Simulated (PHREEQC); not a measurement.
0.31 g of hydrous ferric oxide (600 m²/g; 0.2 weak and 0.005 strong sites per Fe, Dzombak-Morel constants, diffuse double layer) in 1 kg of water with 0.3 mol/kgw of an inert sodium salt and 0.0017 mol CaCl2 and 3.9e-05 mol CuSO4, at 25 °C; the pH is set by adding NaOH or the inert anion's acid. Oxygen alone is held at its pressure in air (log pO2 = -0.68). The system is closed to CO2. No solid was allowed to form.

Base run: PHREEQC, ion-association model, wateq4f.dat. Each further column changes one thing. The table gives Cu sorbed (%).

| pH | base | no electrostatic term (-no_edl) | background salt from 0.3 to 0.03 mol/kgw | oxide from 0.31 to 1.6 g/kgw |
|---|---|---|---|---|
| 4 | 2.1 | 2.2 | … | 10.2 |
| 4.5 | 14.2 | 15.1 | 17.4 | 48.0 |
| 5 | 45.1 | 49.3 | 48.6 | 87.3 |
| 6 | 96.5 | 98.2 | … | 99.7 |
| 6.5 | 99.4 | 99.8 | 99.5 | 100.0 |
| 7 | 99.9 | 99.9 | 99.9 | 100.0 |
| 7.5 | 99.9 | 100.0 | 99.9 | 100.0 |
| 8 | 99.9 | 99.9 | 99.8 | 100.0 |
| 9 | 98.5 | 98.3 | 97.7 | 99.8 |
| 9.5 | 91.8 | … | 86.7 | … |
| 10 | 62.7 | … | 50.5 | … |

Q: Some entries are withheld; supply them.

A: 
- 4, background salt from 0.3 to 0.03 mol/kgw: 3.1
- 6, background salt from 0.3 to 0.03 mol/kgw: 97.0
- 9.5, no electrostatic term (-no_edl): 90.0
- 9.5, oxide from 0.31 to 1.6 g/kgw: 99.3
- 10, no electrostatic term (-no_edl): 57.5
- 10, oxide from 0.31 to 1.6 g/kgw: 97.3

In at least one series the solution becomes supersaturated in solids that the run did not let form, among them Tenorite. The database's constant for dissolved Cu(OH)2 is higher than later reviews accept.
